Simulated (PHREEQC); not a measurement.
PHREEQC input (ion-association model, wateq4f.dat):

```
SOLUTION_SPECIES
  PO4-3 + 3H+ = H3PO4  # constants of phreeqc.dat
    -log_k 21.721
    -delta_h -10.1 kJ
SOLUTION 1
  temp 20
  units mol/kgw
  pH 7 charge
  S(6) 0.0023
  N(5) 7.1e-05
  K 0.110071
  P 0.11
END
```

Output (species under 1e-08 mol/kgw left out):

```
Initial solution 1.

-----------------------------Solution composition------------------------------

	Elements           Molality       Moles

	K                 1.101e-01   1.101e-01
	N(5)              7.100e-05   7.100e-05
	P                 1.100e-01   1.100e-01
	S(6)              2.300e-03   2.300e-03

----------------------------Description of solution----------------------------

                                       pH  =   3.430      Charge balance
                                       pe  =   4.000
                        Activity of water  =   0.996
                 Ionic strength (mol/kgw)  =   1.119e-01
                       Mass of water (kg)  =   1.000e+00
                 Total alkalinity (eq/kg)  =  -4.600e-03
                       Temperature (°C)  =  20.00
                  Electrical balance (eq)  =   3.001e-16
 Percent error, 100*(Cat-|An|)/(Cat+|An|)  =   0.00
                               Iterations  =  10
                                  Total H  = 1.112370e+02
                                  Total O  = 5.595563e+01

----------------------------Distribution of species----------------------------

                                               Log       Log       Log    mole V
   Species          Molality    Activity  Molality  Activity     Gamma  cm³/mol

   H+              4.524e-04   3.718e-04    -3.344    -3.430    -0.085      0.00
   H2O             5.551e+01   9.962e-01     1.744    -0.002     0.000     18.05
K             1.101e-01
   K+              1.096e-01   8.304e-02    -0.960    -1.081    -0.121     (0)
   KSO4-           4.496e-04   3.520e-04    -3.347    -3.453    -0.106     (0)
   KHPO4-          2.780e-06   2.177e-06    -5.556    -5.662    -0.106     (0)
N(5)          7.100e-05
   NO3-            7.100e-05   5.296e-05    -4.149    -4.276    -0.127     (0)
P             1.100e-01
   H2PO4-          1.058e-01   8.283e-02    -0.976    -1.082    -0.106     (0)
   H3PO4           4.159e-03   4.268e-03    -2.381    -2.370     0.011     (0)
   HPO4-2          3.678e-05   1.344e-05    -4.434    -4.872    -0.437     (0)
   KHPO4-          2.780e-06   2.177e-06    -5.556    -5.662    -0.106     (0)
S(6)          2.300e-03
   SO4-2           1.823e-03   6.592e-04    -2.739    -3.181    -0.442     (0)
   KSO4-           4.496e-04   3.520e-04    -3.347    -3.453    -0.106     (0)
   HSO4-           2.780e-05   2.142e-05    -4.556    -4.669    -0.113     (0)

------------------------------Saturation indices-------------------------------

  Phase               SI** log IAP   log K(293 K,   1 atm)

  H2(g)           -14.86    -17.99   -3.13  H2
  H2O(g)           -1.64     -0.00    1.64  H2O
  O2(g)           -55.20    -58.05   -2.85  O2

**For a gas, SI = log10(fugacity). Fugacity = pressure * phi / 1 atm.
  For ideal gases, phi = 1.
```

No solid was allowed to form. Species that the database lacks are ignored. H3PO4, which wateq4f.dat lacks, is added to it with the constant of phreeqc.dat. Rows of some solids may be left out of the saturation table. The pe isn't typed and stays at its default of 4, so the indices of metals, sulfur and redox gases mean little.
